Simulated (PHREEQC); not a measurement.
Part of a PHREEQC output (ion-association model, phreeqc.dat) (species under 1e-09 mol/kgw left out):

```
Initial solution 1.

-----------------------------Solution composition------------------------------

	Elements           Molality       Moles

	Ca                4.500e-03   4.500e-03
	Cl                9.170e-03   9.170e-03
	K                 1.700e-04   1.700e-04
	Na                3.000e-04   3.000e-04
	S(6)              1.500e-04   1.500e-04

----------------------------Description of solution----------------------------

                                       pH  =   6.747      Charge balance
                                       pe  =   4.000
    Specific Conductance (µS/cm,  41°C)  = 1573
                        Density (g/cm³)  =   0.99226
                               Volume (L)  =   1.00834
                        Activity of water  =   1.000
                 Ionic strength (mol/kgw)  =   1.397e-02
                       Mass of water (kg)  =   1.000e+00
                 Total alkalinity (eq/kg)  =   6.283e-16
                       Temperature (°C)  =  41.00
                  Electrical balance (eq)  =  -5.484e-12
 Percent error, 100*(Cat-|An|)/(Cat+|An|)  =  -0.00
                               Iterations  =   3
                                  Total H  = 1.110124e+02
                                  Total O  = 5.550682e+01

----------------------------Distribution of species----------------------------

                                               Log       Log       Log    mole V
   Species          Molality    Activity  Molality  Activity     Gamma  cm³/mol

   H+              1.989e-07   1.790e-07    -6.701    -6.747    -0.046      0.00
   OH-             1.980e-07   1.746e-07    -6.703    -6.758    -0.055     -3.67
   H2O             5.551e+01   9.998e-01     1.744    -0.000     0.000     18.16
Ca            4.500e-03
   Ca+2            4.462e-03   2.781e-03    -2.350    -2.556    -0.205    -17.81
   CaSO4           3.817e-05   3.830e-05    -4.418    -4.417     0.001      7.99
   CaOH+           2.915e-09   2.578e-09    -8.535    -8.589    -0.053     (0)
Cl            9.170e-03
   Cl-             9.170e-03   8.096e-03    -2.038    -2.092    -0.054     18.38
K             1.700e-04
   K+              1.699e-04   1.499e-04    -3.770    -3.824    -0.054      9.50
   KSO4-           1.067e-07   9.486e-08    -6.972    -7.023    -0.051     34.42
Na            3.000e-04
   Na+             2.999e-04   2.658e-04    -3.523    -3.575    -0.052     -0.68
   NaSO4-          1.141e-07   1.014e-07    -6.943    -6.994    -0.051     13.75
S(6)          1.500e-04
   SO4-2           1.116e-04   6.910e-05    -3.952    -4.160    -0.208     16.20
   CaSO4           3.817e-05   3.830e-05    -4.418    -4.417     0.001      7.99
   NaSO4-          1.141e-07   1.014e-07    -6.943    -6.994    -0.051     13.75
   KSO4-           1.067e-07   9.486e-08    -6.972    -7.023    -0.051     34.42
   HSO4-           1.968e-09   1.741e-09    -8.706    -8.759    -0.053     41.13

------------------------------Saturation indices-------------------------------

  Phase               SI** log IAP   log K(314 K,   1 atm)

  Gypsum           -2.12     -6.72   -4.60  CaSO4:2H2O
  H2(g)           -21.58    -24.71   -3.13  H2
  H2O(g)           -1.12     -0.00    1.12  H2O
  Halite           -7.25     -5.67    1.58  NaCl
  O2(g)           -35.07    -38.06   -2.99  O2
  Sylvite          -6.89     -5.92    0.98  KCl

**For a gas, SI = log10(fugacity). Fugacity = pressure * phi / 1 atm.
  For ideal gases, phi = 1.
```

Question: What share of the S does its main species hold, and what mean charge does dissolved S carry?

Answer: SO4-2 holds 74 % of the S; over all its species the charge per S is -1.49.

This is a speciation only: nothing precipitates in the calculation. Constants without temperature data keep their 25 °C values here. Rows of some solids may be left out of the saturation table. The pe isn't typed and stays at its default of 4, so the indices of metals, sulfur and redox gases mean little. Solids whose constants lack an enthalpy keep their 25 °C log K in the table.
